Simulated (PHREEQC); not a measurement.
# Hard or scaling water (model solution)

A solution holds 82 mmol/kgw CaCl2, 29 mmol/kgw Na2HPO4 and 0.41 mmol/kgw H4SiO4, at 85 °C. Closed to the air; pH follows from the charge balance.

Computed with PHREEQC (ion-association model, phreeqc.dat).

**Question.** Give the saturation index SI = log(IAP/K) of Chalcedony (SiO2), Quartz (SiO2), Halite (NaCl), Hydroxyapatite (Ca5(PO4)3OH), SiO2(a) (SiO2), before anything precipitates. Which could form?

**Answer.** Chalcedony -0.39; Quartz -0.12; Halite -3.95; Hydroxyapatite +18.32; SiO2(a) -1.06. Supersaturated: Hydroxyapatite. (pH 7.14.)

At this temperature some constants are extrapolated from 25 °C, and those without enthalpy data are left unchanged.
